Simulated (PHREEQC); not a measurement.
PHREEQC input (ion-association model, phreeqc.dat):

```
SOLUTION 1
  temp 25
  units mmol/kgw
  pH 7 charge
  P 4.1
END
```

Output (species under 1e-10 mol/kgw left out):

```
Initial solution 1.

-----------------------------Solution composition------------------------------

	Elements           Molality       Moles

	P                 4.100e-03   4.100e-03

----------------------------Description of solution----------------------------

                                       pH  =   2.553      Charge balance
                                       pe  =   4.000
    Specific Conductance (µS/cm,  25°C)  = 1081
                        Density (g/cm³)  =   0.99729
                               Volume (L)  =   1.00312
                        Activity of water  =   1.000
                 Ionic strength (mol/kgw)  =   2.954e-03
                       Mass of water (kg)  =   1.000e+00
                 Total alkalinity (eq/kg)  =  -4.100e-03
                       Temperature (°C)  =  25.00
                  Electrical balance (eq)  =  -6.686e-14
 Percent error, 100*(Cat-|An|)/(Cat+|An|)  =  -0.00
                               Iterations  =   8
                                  Total H  = 1.110247e+02
                                  Total O  = 5.552262e+01

----------------------------Distribution of species----------------------------

                                               Log       Log       Log    mole V
   Species          Molality    Activity  Molality  Activity     Gamma  cm³/mol

   H+              2.954e-03   2.796e-03    -2.530    -2.553    -0.024      0.00
   H2O             5.551e+01   9.999e-01     1.744    -0.000     0.000     18.07
P             4.100e-03
   H2PO4-          2.954e-03   2.787e-03    -2.530    -2.555    -0.025     33.23
   H3PO4           1.146e-03   1.147e-03    -2.941    -2.940     0.000     47.41
   HPO4-2          7.823e-08   6.188e-08    -7.107    -7.208    -0.102      6.80

------------------------------Saturation indices-------------------------------

  Phase               SI** log IAP   log K(298 K,   1 atm)

  H2(g)           -13.16    -16.26   -3.10  H2
  H2O(g)           -1.50     -0.00    1.50  H2O
  O2(g)           -56.97    -59.87   -2.89  O2

**For a gas, SI = log10(fugacity). Fugacity = pressure * phi / 1 atm.
  For ideal gases, phi = 1.
```

This is a speciation only: nothing precipitates in the calculation. Complexes and solids missing from the database can't appear. Rows of some solids may be left out of the saturation table. The pe isn't typed and stays at its default of 4, so the indices of metals, sulfur and redox gases mean little.
